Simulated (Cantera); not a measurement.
A perfectly stirred reactor is fed with C2H6 : O2 : N2 = 1 : 8.54 : 32.1 (molar parts), at 4.24 atm; it is adiabatic with a 500 K inlet, and is followed from long to short residence time, starting on the burning branch (τ in s: 0.034, 0.019, 0.01, 0.0058, 0.0032, 0.0018, 0.001, 0.00056, 0.00031, 0.00017, 9.6e-05, 5.3e-05, 3e-05).

Computed with Cantera and GRI-Mech 3.0 (53 species, 325 reactions).

x: mole fraction; the columns are a selection and need not sum to one.

```tsv
τ (s)	T (K)	x C2H6	x O2	x NO2	x HCN	x CO	x NO	x HO2
0.034	1479	6.50e-6	0.120	7.50e-8	1.03e-9	0.000559	1.59e-6	7.33e-6
0.019	1476	9.94e-6	0.120	7.16e-8	1.23e-9	0.000862	1.40e-6	1.10e-5
0.010	1470	1.62e-5	0.120	[?]	1.35e-9	0.00142	1.10e-6	1.74e-5
0.0058	1462	2.53e-5	0.121	[?]	1.34e-9	0.00221	7.98e-7	2.61e-5
0.0032	1446	4.52e-5	0.122	[?]	1.20e-9	0.00387	4.59e-7	4.31e-5
0.0018	500	0.0240	0.205	<1e-12	<1e-12	<1e-12	<1e-12	<1e-12
0.0010	500	0.0240	0.205	<1e-12	<1e-12	<1e-12	<1e-12	<1e-12
0.00056	500	0.0240	0.205	<1e-12	<1e-12	<1e-12	<1e-12	<1e-12
0.00031	500	0.0240	0.205	<1e-12	<1e-12	<1e-12	<1e-12	<1e-12
0.00017	500	0.0240	0.205	<1e-12	<1e-12	<1e-12	<1e-12	<1e-12
9.6e-5	500	0.0240	0.205	<1e-12	<1e-12	<1e-12	<1e-12	<1e-12
5.3e-5	500	0.0240	0.205	<1e-12	<1e-12	<1e-12	<1e-12	<1e-12
3.0e-5	500	0.0240	0.205	<1e-12	<1e-12	<1e-12	<1e-12	<1e-12
```

**Question.** What belongs in the gaps?

**Answer.** 
- 0.010, x NO2: 6.03e-8
- 0.0058, x NO2: 4.69e-8
- 0.0032, x NO2: 3.11e-8
